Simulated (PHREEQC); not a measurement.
**Geothermal or formation water (model solution)**

A made-up water analysis in mg/L, 80 °C, pH 7.87, pe 0.6: Na 1770; K 797; Ca 40; Mg 85.1; Cl 3550; S(6) as SO4 357; Alkalinity as HCO3 20.9; Li 0.104; F 1.52; Zn 2.26.

Cl is adjusted to close the charge balance.
Valence states are taken as typed.

Computed with PHREEQC (ion-association model, phreeqc.dat).

Give the saturation index SI = log(IAP/K) of Halite (NaCl), Gypsum (CaSO4:2H2O), Fluorite (CaF2), before anything precipitates. Which could form?

Halite -3.98; Gypsum -1.86; Fluorite -1.89. All of them are undersaturated. (pH 7.87.)

At this temperature some constants are extrapolated from 25 °C, and those without enthalpy data are left unchanged.
